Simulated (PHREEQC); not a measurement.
Predominance of Fe at 25 °C: total Fe 1e-06 mol/kgw, in an inert sodium salt; pH is set by adding NaOH or an inert acid, and the ionic strength runs from 0.010 to 0.15 mol/kgw over the map. No CO2 enters from the air. The second axis is pe, inside the stability field of water, with full redox equilibrium. Only these solids could form: Goethite, Magnetite.  Each point names the form that holds most of the Fe.

Computed with PHREEQC (ion-association model, wateq4f.dat).

Problem. Which form predominates at each of these points? (1) pH 11, pe -9 (Eh -0.53 V); (2) pH 12, pe -8 (Eh -0.47 V); (3) pH 4, pe 10 (Eh 0.59 V); (4) pH 1, pe 0 (Eh 0.00 V); (5) pH 12, pe 5 (Eh 0.30 V); (6) pH 4, pe -2 (Eh -0.12 V).

Solution. (1) Magnetite (solid); (2) Magnetite (solid); (3) Goethite (solid); (4) Fe+2; (5) Goethite (solid); (6) Fe+2.

Phases and species missing from the database can't appear, and slow reactions may keep a real system off this map.  Solid Fe(OH)2 and iron metal are not in the database.
